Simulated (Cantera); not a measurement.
An isothermal, constant-pressure homogeneous reactor starts with C2H4 : O2 : N2 = 0.0057 : 0.034 : 1 (molar parts), at 1375 K and 101000 Pa.

Model: GRI-Mech 3.0 (53 species, 325 reactions), integrated in Cantera. GRI-Mech 3.0 was tuned for natural gas; its chemistry of ethylene as a main component is partial and can be far from experiment.

x: mole fraction; the columns are a selection and need not sum to one.

```csv
t (s),x C2H4,x O2,x H,x O,x CO,x H2
0.000100,0.00548,0.0327,6.97e-8,2.37e-8,___,5.85e-7
0.000464,1.70e-12,0.0196,0.00109,0.00149,___,0.000460
0.00215,<1e-12,0.0168,0.000139,0.000338,___,0.000119
0.0100,<1e-12,0.0163,3.27e-6,2.64e-5,___,9.74e-6
0.0464,<1e-12,0.0163,5.95e-8,1.82e-6,___,6.37e-7
0.215,<1e-12,0.0163,2.21e-9,2.07e-7,___,6.71e-8
1.00,<1e-12,0.0163,5.78e-10,8.34e-8,5.66e-8,2.70e-8
4.64,<1e-12,0.0163,5.56e-10,8.11e-8,5.44e-8,2.63e-8
21.5,<1e-12,0.0163,5.56e-10,8.11e-8,5.44e-8,2.63e-8
100,<1e-12,0.0163,5.56e-10,8.11e-8,5.44e-8,2.63e-8
```

**Question.** Fill in the missing entries.

**Answer.** 
- 0.000100, x CO: 1.41e-7
- 0.000464, x CO: 0.00763
- 0.00215, x CO: 0.00148
- 0.0100, x CO: 0.000123
- 0.0464, x CO: 5.89e-6
- 0.215, x CO: 2.36e-7
